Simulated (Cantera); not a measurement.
Mixture: C2H4 : O2 : N2 = 1 : 2.31 : 8.68 (molar parts), equivalence ratio 1.3, at 100000 Pa, adiabatic and at constant pressure. Ignition delay is the time to a rise of 400 K.

Model: GRI-Mech 3.0 (53 species, 325 reactions), integrated in Cantera. GRI-Mech 3.0 was tuned for natural gas; its chemistry of ethylene as a main component is partial and can be far from experiment.

```csv
quantity,before,after
delay at 1075 K,19.6 ms,15.0 ms
delay at 1275 K,0.135 ms,0.177 ms
delay at 1475 K,33.4 µs,5.88 µs
delay at 1675 K,16.0 µs,1.58 µs
apparent activation energy between 1575 and 1775 K,71 kJ/mol,100 kJ/mol
```

Name the change that produced these shifts.
A. pressure from 100000 Pa to 1400000 Pa
B. pressure from 100000 Pa to 44000 Pa
C. pressure from 100000 Pa to 310000 Pa
D. pressure from 100000 Pa to 510000 Pa

A, pressure from 100000 Pa to 1400000 Pa
